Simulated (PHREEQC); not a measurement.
PHREEQC input (ion-association model, phreeqc.dat):

```
SOLUTION 1
  temp 55
  units mol/kgw
  pH 7 charge
  Cl 0.29
  S(6) 0.040073
  Fe(2) 7.3e-05
  Na 0.08
END
```

Output (species under 1e-12 mol/kgw left out):

```
Initial solution 1.

-----------------------------Solution composition------------------------------

	Elements           Molality       Moles

	Cl                2.900e-01   2.900e-01
	Fe(2)             7.300e-05   7.300e-05
	Na                8.000e-02   8.000e-02
	S(6)              4.007e-02   4.007e-02

----------------------------Description of solution----------------------------

                                       pH  =   0.711      Charge balance
                                       pe  =   4.000
    Specific Conductance (µS/cm,  55°C)  = 151994
                        Density (g/cm³)  =   0.99478
                               Volume (L)  =   1.02159
                        Activity of water  =   0.989
                 Ionic strength (mol/kgw)  =   3.362e-01
                       Mass of water (kg)  =   1.000e+00
                 Total alkalinity (eq/kg)  =  -2.900e-01
                       Temperature (°C)  =  55.00
                  Electrical balance (eq)  =  -1.369e-15
 Percent error, 100*(Cat-|An|)/(Cat+|An|)  =  -0.00
                               Iterations  =   9
                                  Total H  = 1.113024e+02
                                  Total O  = 5.566651e+01

----------------------------Distribution of species----------------------------

                                               Log       Log       Log    mole V
   Species          Molality    Activity  Molality  Activity     Gamma  cm³/mol

   H+              2.533e-01   1.947e-01    -0.596    -0.711    -0.114      0.00
   H2O             5.551e+01   9.887e-01     1.744    -0.005     0.000     18.28
Cl            2.900e-01
   Cl-             2.900e-01   1.924e-01    -0.538    -0.716    -0.178     18.80
   FeCl+           5.629e-06   4.043e-06    -5.250    -5.393    -0.144     (0)
Fe(2)         7.300e-05
   Fe+2            5.786e-05   1.523e-05    -4.238    -4.817    -0.580    -19.62
   FeHSO4+         6.722e-06   4.827e-06    -5.173    -5.316    -0.144     (0)
   FeCl+           5.629e-06   4.043e-06    -5.250    -5.393    -0.144     (0)
   FeSO4           2.786e-06   3.010e-06    -5.555    -5.521     0.034     -3.01
Na            8.000e-02
   Na+             7.968e-02   5.673e-02    -1.099    -1.246    -0.147      0.23
   NaSO4-          3.248e-04   2.283e-04    -3.488    -3.642    -0.153     17.53
S(6)          4.007e-02
   HSO4-           3.672e-02   2.637e-02    -1.435    -1.579    -0.144     41.97
   SO4-2           3.019e-03   6.754e-04    -2.520    -3.170    -0.650     18.82
   NaSO4-          3.248e-04   2.283e-04    -3.488    -3.642    -0.153     17.53
   FeHSO4+         6.722e-06   4.827e-06    -5.173    -5.316    -0.144     (0)
   FeSO4           2.786e-06   3.010e-06    -5.555    -5.521     0.034     -3.01

------------------------------Saturation indices-------------------------------

  Phase               SI** log IAP   log K(328 K,   1 atm)

  H2(g)            -9.55    -12.69   -3.14  H2
  H2O(g)           -0.82     -0.00    0.81  H2O
  Halite           -3.55     -1.96    1.59  NaCl
  Melanterite      -6.11     -8.02   -1.91  FeSO4:7H2O
  O2(g)           -55.17    -58.21   -3.05  O2

**For a gas, SI = log10(fugacity). Fugacity = pressure * phi / 1 atm.
  For ideal gases, phi = 1.
```

This is a speciation only: nothing precipitates in the calculation. Away from 25 °C the constants follow the database's enthalpies or fits; those with neither stay at their 25 °C values. Rows of some solids may be left out of the saturation table. The pe isn't typed and stays at its default of 4, so the indices of metals, sulfur and redox gases mean little. Solids whose constants lack an enthalpy keep their 25 °C log K in the table.
